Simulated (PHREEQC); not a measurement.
PHREEQC input (ion-association model, phreeqc.dat):

```
SOLUTION 1
  temp 25
  units mol/kgw
  pH 7 charge
  F 0.0456
  Na 0.0036
  Si 4.1e-05
END
```

Output (species under 1e-10 mol/kgw left out):

```
Initial solution 1.

-----------------------------Solution composition------------------------------

	Elements           Molality       Moles

	F                 4.560e-02   4.560e-02
	Na                3.600e-03   3.600e-03
	Si                4.100e-05   4.100e-05

----------------------------Description of solution----------------------------

                                       pH  =   2.405      Charge balance
                                       pe  =   4.000
    Specific Conductance (µS/cm,  25°C)  = 1922
                        Density (g/cm³)  =   0.99757
                               Volume (L)  =   1.00343
                        Activity of water  =   0.999
                 Ionic strength (mol/kgw)  =   7.907e-03
                       Mass of water (kg)  =   1.000e+00
                 Total alkalinity (eq/kg)  =  -4.200e-02
                       Temperature (°C)  =  25.00
                  Electrical balance (eq)  =  -4.107e-14
 Percent error, 100*(Cat-|An|)/(Cat+|An|)  =  -0.00
                               Iterations  =  12
                                  Total H  = 1.110543e+02
                                  Total O  = 5.550622e+01

----------------------------Distribution of species----------------------------

                                               Log       Log       Log    mole V
   Species          Molality    Activity  Molality  Activity     Gamma  cm³/mol

   H+              4.278e-03   3.938e-03    -2.369    -2.405    -0.036      0.00
   H2O             5.551e+01   9.991e-01     1.744    -0.000     0.000     18.07
F             4.560e-02
   HF              3.660e-02   3.667e-02    -1.437    -1.436     0.001     12.50
   F-              6.825e-03   6.208e-03    -2.166    -2.207    -0.041     -1.26
   HF2-            9.587e-04   8.734e-04    -3.018    -3.059    -0.040     22.11
   SiF6-2          4.100e-05   2.848e-05    -4.387    -4.546    -0.158     42.79
   NaF             1.167e-05   1.169e-05    -4.933    -4.932     0.001      7.26
Na            3.600e-03
   Na+             3.588e-03   3.274e-03    -2.445    -2.485    -0.040     -1.40
   NaF             1.167e-05   1.169e-05    -4.933    -4.932     0.001      7.26
Si            4.100e-05
   SiF6-2          4.100e-05   2.848e-05    -4.387    -4.546    -0.158     42.79

------------------------------Saturation indices-------------------------------

  Phase               SI** log IAP   log K(298 K,   1 atm)

  Chalcedony       -8.31    -11.87   -3.55  SiO2
  H2(g)           -12.86    -15.96   -3.10  H2
  H2O(g)           -1.50     -0.00    1.50  H2O
  O2(g)           -57.57    -60.46   -2.89  O2
  Quartz           -7.88    -11.87   -3.98  SiO2
  SiO2(a)          -9.15    -11.87   -2.71  SiO2

**For a gas, SI = log10(fugacity). Fugacity = pressure * phi / 1 atm.
  For ideal gases, phi = 1.
```

Precipitation was switched off in this run. Complexes and solids missing from the database can't appear. SiF6-2 is the database's only silicon fluoride. Rows of some solids may be left out of the saturation table. The pe isn't typed and stays at its default of 4, so the indices of metals, sulfur and redox gases mean little. The printed conductance leaves out ions that have no diffusion coefficient in the database.
